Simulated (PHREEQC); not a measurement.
NaOH is added in steps, without added water, to 1 kg of water holding 0.002 mol Na2S and 0.035 mol CdCl2, at 45 °C. The system is closed to oxygen. No CO2 enters from the air. Nothing may precipitate in this run.

Base run: PHREEQC, ion-association model, wateq4f.dat. Each further column changes one thing. The table gives Cd+2 (mol/kgw).

```csv
NaOH added (mol),base,metal-ligand complexes left out,Davies equation for every ion,all activity coefficients set to 1,Debye-Hückel limiting law
0,0.00974,0.0325,0.00966,0.00549,0.0117
0.005,0.00814,0.0266,0.00808,0.00457,0.00976
0.00875,0.00696,0.0226,0.00691,0.00390,0.00831
0.01375,0.00541,0.0177,0.00537,0.00301,0.00643
0.0175,0.00427,0.0145,0.00424,0.00236,0.00506
0.0225,0.00281,0.0109,0.00279,0.00152,0.00334
0.02625,0.00181,0.00866,0.00180,0.000937,0.00218
0.03125,0.000816,0.00622,0.000806,0.000354,0.00103
0.035,0.000437,0.00478,0.000431,0.000162,0.000581
0.04,0.000227,0.00330,0.000223,7.47e-5,0.000318
```

In at least one series the solution becomes supersaturated in solids that the run did not let form, among them Cd(OH)2, CdOHCl, Greenockite. The polysulfide entries of wateq4f.dat were taken out for this run. Away from 25 °C the constants follow the database's enthalpies or fits; those with neither stay at their 25 °C values.
